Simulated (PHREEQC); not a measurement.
Predominance of As at 25 °C: total As 0.0007 mol/kgw, in an inert sodium salt; pH is set by adding NaOH or an inert acid, and the ionic strength runs from 0.10 to 0.25 mol/kgw over the map. No CO2 enters from the air. The second axis is pe, inside the stability field of water, with full redox equilibrium. The run lets Arsenolite, As_native precipitate or redissolve, and no other solid.  Each point names the form that holds most of the As.

Equilibrium calculation in PHREEQC: ion-association model, wateq4f.dat.

Q: At pe = -7, how does the predominant form change with pH (grid from 8 to 13, step 1)?

A: As_native (solid) at pH 8 to 9; H2AsO3- at pH 10 to 11; AsO4-3 at pH 12 to 13.

Q: At pe = 3.5, how does the predominant form change with pH (grid from 1 to 13, step 1)?

A: H3AsO3 (aq) at pH 1 to 4; H2AsO4- at pH 5 to 6; HAsO4-2 at pH 7 to 11; AsO4-3 at pH 12 to 13.

Phases and species missing from the database can't appear, and slow reactions may keep a real system off this map.
